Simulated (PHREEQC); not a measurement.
PHREEQC input (ion-association model, phreeqc.dat):

```
SOLUTION 1
  temp 5
  units mmol/kgw
  pH 7 charge
  S(6) 2.8
  K 3.2
  B 31
END
```

Output (species under 1e-12 mol/kgw left out):

```
Initial solution 1.

-----------------------------Solution composition------------------------------

	Elements           Molality       Moles

	B                 3.100e-02   3.100e-02
	K                 3.200e-03   3.200e-03
	S(6)              2.800e-03   2.800e-03

----------------------------Description of solution----------------------------

                                       pH  =   2.703      Charge balance
                                       pe  =   4.000
    Specific Conductance (µS/cm,   5°C)  = 760
                        Density (g/cm³)  =   1.00106
                               Volume (L)  =   1.00125
                        Activity of water  =   0.999
                 Ionic strength (mol/kgw)  =   7.843e-03
                       Mass of water (kg)  =   1.000e+00
                 Total alkalinity (eq/kg)  =  -2.400e-03
                       Temperature (°C)  =   5.00
                  Electrical balance (eq)  =   1.475e-17
 Percent error, 100*(Cat-|An|)/(Cat+|An|)  =   0.00
                               Iterations  =   7
                                  Total H  = 1.111078e+02
                                  Total O  = 5.561042e+01

----------------------------Distribution of species----------------------------

                                               Log       Log       Log    mole V
   Species          Molality    Activity  Molality  Activity     Gamma  cm³/mol

   H+              2.149e-03   1.984e-03    -2.668    -2.703    -0.035      0.00
   OH-             1.029e-12   9.391e-13   -11.988   -12.027    -0.040     -5.46
   H2O             5.551e+01   9.993e-01     1.744    -0.000     0.000     18.02
B             3.100e-02
   H3BO3           3.100e-02   3.106e-02    -1.509    -1.508     0.001     37.15
   H2BO3-          6.666e-09   6.092e-09    -8.176    -8.215    -0.039     (0)
K             3.200e-03
   K+              3.173e-03   2.896e-03    -2.499    -2.538    -0.040      8.15
   KSO4-           2.706e-05   2.480e-05    -4.568    -4.606    -0.038     33.26
S(6)          2.800e-03
   SO4-2           2.522e-03   1.772e-03    -2.598    -2.752    -0.153     10.46
   HSO4-           2.512e-04   2.296e-04    -3.600    -3.639    -0.039     38.24
   KSO4-           2.706e-05   2.480e-05    -4.568    -4.606    -0.038     33.26

------------------------------Saturation indices-------------------------------

  Phase               SI** log IAP   log K(278 K,   1 atm)

  H2(g)           -13.43    -16.46   -3.03  H2
  H2O(g)           -2.06     -0.00    2.06  H2O
  O2(g)           -63.66    -66.37   -2.71  O2

**For a gas, SI = log10(fugacity). Fugacity = pressure * phi / 1 atm.
  For ideal gases, phi = 1.
```

This is a speciation only: nothing precipitates in the calculation. Away from 25 °C the constants follow the database's enthalpies or fits; those with neither stay at their 25 °C values. Rows of some solids may be left out of the saturation table. The pe isn't typed and stays at its default of 4, so the indices of metals, sulfur and redox gases mean little. Solids whose constants lack an enthalpy keep their 25 °C log K in the table.
